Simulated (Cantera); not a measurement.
Cantera run:

```python
import numpy as np
import cantera as ct

gas_names = """
    O2 CL2
""".split()
cond_names = """
    Mg(cr) MgCL2(s) MgO(s)
""".split()


# ... load() reads the species with a 1 bar reference pressure and builds the phases ...
species = {s.name: s for s in load("nasa_gas.yaml", gas_names) + load("nasa_condensed.yaml", cond_names)}
T = 875
g = {n: (s.thermo.h(T) - T * s.thermo.s(T)) / (ct.gas_constant * T * np.log(10)) for n, s in species.items()}
valid = cond_names  # the entries whose range holds T


def stable(la, lb):
    # potentials (over RT ln 10) of the two non-metals from log10 p(O2) and log10 p(CL2) in bar
    mu = {}
    mu["O"] = (g["O2"] + la) / 2
    mu["Cl"] = (g["CL2"] + lb) / 2
    cost = {}
    for n in valid:
        c = species[n].composition
        cost[n] = (g[n] - sum(c.get(e, 0) * m for e, m in mu.items())) / c["Mg"]
    return min(cost, key=cost.get)


results = []
for lb in [0, -4.6, -9.2, -13.9, -18.5, -23.1, -27.8, -32.4, -37]:
    row = [stable(la, lb) for la in [-16, -15.3, -14.6, -13.9, -13.2, -12.5, -11.8, -11.1, -10.4, -9.7, -9, -8.3, -7.7, -7, -6.3, -5.6, -4.9, -4.2, -3.5, -2.8, -2.1, -1.4, -0.7, 0]]
    results.append(row)
    print(f"{lb:6.1f}  " + " ".join(f"{valid.index(n):x}" for n in row))
print("key: " + ", ".join(f"{i:x} {n}" for i, n in enumerate(valid)))
```

Output:

```
   0.0  1 1 1 1 1 1 1 1 1 1 1 1 1 1 1 1 1 1 1 1 1 1 1 2
  -4.6  1 1 1 1 1 1 1 1 1 2 2 2 2 2 2 2 2 2 2 2 2 2 2 2
  -9.2  2 2 2 2 2 2 2 2 2 2 2 2 2 2 2 2 2 2 2 2 2 2 2 2
 -13.9  2 2 2 2 2 2 2 2 2 2 2 2 2 2 2 2 2 2 2 2 2 2 2 2
 -18.5  2 2 2 2 2 2 2 2 2 2 2 2 2 2 2 2 2 2 2 2 2 2 2 2
 -23.1  2 2 2 2 2 2 2 2 2 2 2 2 2 2 2 2 2 2 2 2 2 2 2 2
 -27.8  2 2 2 2 2 2 2 2 2 2 2 2 2 2 2 2 2 2 2 2 2 2 2 2
 -32.4  2 2 2 2 2 2 2 2 2 2 2 2 2 2 2 2 2 2 2 2 2 2 2 2
 -37.0  2 2 2 2 2 2 2 2 2 2 2 2 2 2 2 2 2 2 2 2 2 2 2 2
key: 0 Mg(cr), 1 MgCL2(s), 2 MgO(s)
```

Source: NASA polynomial tables (part measured, part estimated), evaluated in Cantera. Not in the tables: oxide halides.
